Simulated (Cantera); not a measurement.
A closed system holds: 1 mol Cu2O, 1.5 mol C, 0.27 mol N2, 0.91 mol CO, at 2075 °C and 1500 Torr.

Cantera equilibrium calculation (NASA polynomials, part measured and part estimated; ideal gas, pure solids and liquids). Candidate condensed phases: C, Cu, CuO, Cu2O; 27 gas species. The numbers say what is thermodynamically allowed, not how fast it happens.

Base state: CO 0.847, N2 0.120, Cu 0.0333, Cu2 0.000369 (mole fractions); condensed: C(graphite) + Cu(l).

**Question.** What changes in the equilibrium state with this change: temperature from 2075 °C to 727 °C?

**Answer.** 
```
species             before  after
----------------  --------  -----
CO                   0.847  0.525
CO2                9.06e-6  0.313
N2                   0.120  0.163
Cu                  0.0333  <1e-9
Cu2               0.000369  <1e-9
C(graphite), mol     0.500   1.02
Cu(l), mol            1.92      0
Cu(s), mol               0   2.00
```
